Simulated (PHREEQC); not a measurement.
Model water analysis in mg/L, 25 °C, pH 6.36, pe 8.1: Na 110; K 5.97; Ca 42.4; Mg 2.78; Cl 191; S(6) as SO4 51.6; Alkalinity as HCO3 59.2; Ba 1.97.

Valence states are taken as typed.

All values are PHREEQC results (ion-association model, wateq4f.dat), not measurements.

Precipitation was switched off in this run.

### Question
Predict the charge-balance error.

### Answer
charge-balance error -0.8 %.

### Question
In which forms is S present?

### Answer
SO4-2 89 %, CaSO4 8.3 %, NaSO4- 1.4 %, MgSO4 1.1 % of the S.

The solution is supersaturated, for example in Barite, so a real one may precipitate; this is no full list.
